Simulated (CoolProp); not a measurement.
R1234yf at 293.15 K and 0.224 MPa flows at 0.16 m/s in a round tube of 2 mm bore and 0.25 µm roughness, fully developed (64/Re and Nu = 3.66 if laminar; Colebrook and Gnielinski if turbulent). Each further row changes one setting.

Model: reference Helmholtz-energy equation of state, Lemmon 2022, in CoolProp.

```csv
case,Reynolds number,Darcy friction factor,pressure drop (Pa/m),heat-transfer coefficient (W/(m² K)),mass flow (kg/h)
as stated,291,…,15.6,24.5,…
velocity 0.32 m/s,581,0.110,…,24.5,0.0401
diameter 4 mm,581,0.110,…,12.2,…
```

Q: Some entries are withheld; supply them.

A: 
- as stated, Darcy friction factor: 0.220
- as stated, mass flow (kg/h): 0.0200
- velocity 0.32 m/s, pressure drop (Pa/m): 31.2
- diameter 4 mm, pressure drop (Pa/m): 3.90
- diameter 4 mm, mass flow (kg/h): 0.0801

Viscosity comes from a separate model (Bell 2016), an estimate that may be off by 10 % or more. Thermal conductivity comes from a separate model (Perkins 2011).
